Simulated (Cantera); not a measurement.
Standard-state values (1 bar) from the NASA 1993 polynomials, evaluated with Cantera. Values are per mole of reaction as written; species without (g) are pure solids or liquids, kept so even where they would boil at 1 bar. NbO: taken at fixed stoichiometry.

Q: Between 300 and 1348 K, where is each reaction favourable under standard conditions?
- NbO + Nb2O5 = 3 NbO2
- 2 O3(g) + 3 Nb = 3 NbO2(g)

A: 
- NbO + Nb2O5 = 3 NbO2: ΔG° is -60 kJ at 300 K and -50 kJ at 1348 K; it stays negative (K > 1). ΔH° is -35 kJ and ΔS° 11 J/K at 1348 K.
- 2 O3(g) + 3 Nb = 3 NbO2(g): ΔG° is -953 kJ at 300 K and -1173 kJ at 1348 K; it stays negative (K > 1). ΔH° is -911 kJ and ΔS° 195 J/K at 1348 K.
